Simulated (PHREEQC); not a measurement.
PHREEQC input (ion-association model, wateq4f.dat):

```
SOLUTION 1
  temp 25
  units mol/kgw
  pH 7 charge
  Cl 0.0028
  Cu(2) 0.0014
  S(6) 0.00011
END
```

Output (species under 1e-12 mol/kgw left out):

```
Initial solution 1.

-----------------------------Solution composition------------------------------

	Elements           Molality       Moles

	Cl                2.800e-03   2.800e-03
	Cu(2)             1.400e-03   1.400e-03
	S(6)              1.100e-04   1.100e-04

----------------------------Description of solution----------------------------

                                       pH  =   3.689      Charge balance
                                       pe  =   4.000
                        Activity of water  =   1.000
                 Ionic strength (mol/kgw)  =   4.451e-03
                       Mass of water (kg)  =   1.000e+00
                 Total alkalinity (eq/kg)  =  -2.200e-04
                       Temperature (°C)  =  25.00
                  Electrical balance (eq)  =   1.781e-14
 Percent error, 100*(Cat-|An|)/(Cat+|An|)  =   0.00
                               Iterations  =  10
                                  Total H  = 1.110127e+02
                                  Total O  = 5.550666e+01

----------------------------Distribution of species----------------------------

                                               Log       Log       Log    mole V
   Species          Molality    Activity  Molality  Activity     Gamma  cm³/mol

   H+              2.186e-04   2.047e-04    -3.660    -3.689    -0.028      0.00
   OH-             5.259e-11   4.890e-11   -10.279   -10.311    -0.032     (0)
   H2O             5.551e+01   9.999e-01     1.744    -0.000     0.000     18.07
Cl            2.800e-03
   Cl-             2.792e-03   2.597e-03    -2.554    -2.586    -0.032     (0)
   CuCl+           7.841e-06   7.296e-06    -5.106    -5.137    -0.031     (0)
   CuCl2           1.016e-08   1.017e-08    -7.993    -7.993     0.000     (0)
Cu(2)         1.400e-03
   Cu+2            1.377e-03   1.044e-03    -2.861    -2.981    -0.120     (0)
   CuSO4           1.500e-05   1.502e-05    -4.824    -4.823     0.000     (0)
   CuCl+           7.841e-06   7.296e-06    -5.106    -5.137    -0.031     (0)
   CuOH+           5.480e-08   5.099e-08    -7.261    -7.292    -0.031     (0)
   CuCl2           1.016e-08   1.017e-08    -7.993    -7.993     0.000     (0)
   Cu2(OH)2+2      1.517e-09   1.138e-09    -8.819    -8.944    -0.125     (0)
   Cu(OH)2         5.199e-10   5.204e-10    -9.284    -9.284     0.000     (0)
S(6)          1.100e-04
   SO4-2           9.349e-05   7.046e-05    -4.029    -4.152    -0.123     (0)
   CuSO4           1.500e-05   1.502e-05    -4.824    -4.823     0.000     (0)
   HSO4-           1.506e-06   1.402e-06    -5.822    -5.853    -0.031     (0)

------------------------------Saturation indices-------------------------------

  Phase               SI** log IAP   log K(298 K,   1 atm)

  Antlerite        -6.63      1.66    8.29  Cu3(OH)4SO4
  Atacamite        -4.82      2.52    7.34  Cu2(OH)3Cl
  Brochantite      -9.28      6.06   15.34  Cu4(OH)6SO4
  Chalcanthite     -4.49     -7.13   -2.64  CuSO4:5H2O
  Cu(OH)2          -4.24      4.40    8.64  Cu(OH)2
  CuOCuSO4        -14.27     -2.74   11.53  CuO:CuSO4
  CuSO4           -10.14     -7.13    3.01  CuSO4
  H2(g)           -15.38    -18.53   -3.15  H2
  H2O(g)           -1.51     -0.00    1.51  H2O
  Langite         -10.73      6.06   16.79  Cu4(OH)6SO4:H2O
  Melanothallite  -11.88     -8.15    3.73  CuCl2
  O2(g)           -52.43    -55.32   -2.89  O2
  Tenorite         -3.22      4.40    7.62  CuO

**For a gas, SI = log10(fugacity). Fugacity = pressure * phi / 1 atm.
  For ideal gases, phi = 1.
```

Precipitation was switched off in this run. Rows of some solids may be left out of the saturation table. The pe isn't typed and stays at its default of 4, so the indices of metals, sulfur and redox gases mean little.
